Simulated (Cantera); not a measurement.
Ti(NMe2)4 + NH3 (titanium nitride, carbide and oxide coatings)

Feed: 1 mol Ti(NMe2)4, 21 mol NH3, equilibrated at 1330 Pa.

Method: chemical equilibrium by Gibbs-energy minimisation in Cantera with the NASA 1993 tables (ideal gas, pure condensed phases). Candidate condensed phases: C, C6H6, C7H8, C8H18, Ti, TiC, TiN; 93 gas species. The feed counts by its element totals alone. TiN, TiC: taken at fixed stoichiometry. Condensed phases not in the tables: solid solutions among these carbides, nitrides and lower oxides. Equilibrium is a limit: real reactors are often held back by kinetics, nucleation or transport.

From 1050 K to 1425 K the condensed part is C(graphite) + TiN(s). From 1500 K to 1950 K the condensed part is C(graphite) + TiC(s).

| T (K) | log p H2 | log p N2 | log p H | log p HCN | log p CH4 | n C(graphite) | n TiN(s) | n TiC(s) |
|---|---|---|---|---|---|---|---|---|
| 1050 | -1.98 | -2.54 | -9.08 | -7.21 | -5.20 | 7.97 | 1.00 | 0 |
| 1125 | -1.98 | -2.54 | -8.34 | -6.77 | -5.50 | 7.99 | 1.00 | 0 |
| 1200 | -1.98 | -2.54 | -7.70 | -6.39 | -5.76 | 7.99 | 1.00 | 0 |
| 1275 | -1.98 | -2.54 | -7.12 | -6.05 | -5.99 | 7.99 | 1.00 | 0 |
| 1350 | -1.98 | -2.54 | -6.61 | -5.75 | -6.20 | 7.99 | 1.00 | 0 |
| 1425 | -1.98 | -2.54 | -6.16 | -5.48 | -6.39 | 7.98 | 1.00 | 0 |
| 1500 | -1.99 | -2.53 | -5.75 | -5.23 | -6.56 | 6.97 | 0 | 1.00 |
| 1575 | -1.99 | -2.53 | -5.37 | -5.01 | -6.71 | 6.96 | 0 | 1.00 |
| 1650 | -1.99 | -2.53 | -5.03 | -4.82 | -6.85 | 6.93 | 0 | 1.00 |
| 1725 | -1.99 | -2.53 | -4.72 | -4.63 | -6.97 | 6.89 | 0 | 1.00 |
| 1800 | -1.99 | -2.53 | -4.44 | -4.47 | -7.09 | 6.84 | 0 | 1.00 |
| 1875 | -1.99 | -2.53 | -4.18 | -4.32 | -7.19 | 6.76 | 0 | 1.00 |
| 1950 | -1.99 | -2.53 | -3.94 | -4.18 | -7.29 | 6.66 | 0 | 1.000 |
log p: log10 of the partial pressure in bar; n: condensed amount in mol.
